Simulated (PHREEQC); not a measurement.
Model water analysis in mg/kgw, 20 °C, pH 5.85, pe 12.1:

| constituent | mg/kgw |
|---|---|
| Na | 1.74 |
| K | 0.0354 |
| Ca | 1.33 |
| Mg | 0.681 |
| Cl | 1.06 |
| S(6) as SO4 | 1.98 |
| Alkalinity as HCO3 | 8.06 |
| O(0) (dissolved oxygen) | 0.0223 |
| Li | 0.00399 |
| N(5) as NO3 | 0.112 |
| Ba | 0.0668 |
| Zn | 0.17 |

Valence states are taken as typed.

Computed with PHREEQC (ion-association model, wateq4f.dat).

Each row changes one thing in this solution. This is a speciation only: nothing precipitates in the calculation.

```json
[
 {"case": "as made", "CO2 (mol/kgw)": "0.000445", "HCO3- (mol/kgw)": "0.000133", "CaSO4 (mol/kgw)": "1.10e-7", "MgSO4 (mol/kgw)": "1.00e-7", "CaHCO3+ (mol/kgw)": "4.78e-8", "ZnHCO3+ (mol/kgw)": "3.96e-8", "SI of Barite (BaSO4)": "-1.02", "SI of ZnCO3:H2O (ZnCO3:H2O)": "-3.78"},
 {"case": "S(6) from 1.98 to 0.99 mg/kgw", "CO2 (mol/kgw)": "0.000445", "HCO3- (mol/kgw)": "0.000133", "CaSO4 (mol/kgw)": "5.52e-8", "MgSO4 (mol/kgw)": "5.04e-8", "CaHCO3+ (mol/kgw)": "4.80e-8", "ZnHCO3+ (mol/kgw)": "3.98e-8", "SI of Barite (BaSO4)": "-1.32", "SI of ZnCO3:H2O (ZnCO3:H2O)": "[?]"},
 {"case": "pH from 5.85 to 6.15 at the same alkalinity", "CO2 (mol/kgw)": "0.000222", "HCO3- (mol/kgw)": "0.000133", "CaSO4 (mol/kgw)": "1.10e-7", "MgSO4 (mol/kgw)": "1.00e-7", "CaHCO3+ (mol/kgw)": "4.75e-8", "ZnHCO3+ (mol/kgw)": "3.94e-8", "SI of Barite (BaSO4)": "-1.02", "SI of ZnCO3:H2O (ZnCO3:H2O)": "-3.48"},
 {"case": "all concentrations times 2 at the same typed pH", "CO2 (mol/kgw)": "[?]", "HCO3- (mol/kgw)": "0.000265", "CaSO4 (mol/kgw)": "4.07e-7", "MgSO4 (mol/kgw)": "3.71e-7", "CaHCO3+ (mol/kgw)": "1.83e-7", "ZnHCO3+ (mol/kgw)": "1.50e-7", "SI of Barite (BaSO4)": "-0.45", "SI of ZnCO3:H2O (ZnCO3:H2O)": "-3.20"},
 {"case": "pH from 5.85 to 5.55 at the same alkalinity", "CO2 (mol/kgw)": "0.000898", "HCO3- (mol/kgw)": "[?]", "CaSO4 (mol/kgw)": "1.10e-7", "MgSO4 (mol/kgw)": "1.00e-7", "CaHCO3+ (mol/kgw)": "4.83e-8", "ZnHCO3+ (mol/kgw)": "4.01e-8", "SI of Barite (BaSO4)": "-1.02", "SI of ZnCO3:H2O (ZnCO3:H2O)": "[?]"}
]
```

Q: Some entries are withheld; supply them.

A: 
- S(6) from 1.98 to 0.99 mg/kgw, SI of ZnCO3:H2O (ZnCO3:H2O): -3.77
- all concentrations times 2 at the same typed pH, CO2 (mol/kgw): 0.000877
- pH from 5.85 to 5.55 at the same alkalinity, HCO3- (mol/kgw): 0.000135
- pH from 5.85 to 5.55 at the same alkalinity, SI of ZnCO3:H2O (ZnCO3:H2O): -4.07

Species that the database lacks are ignored.
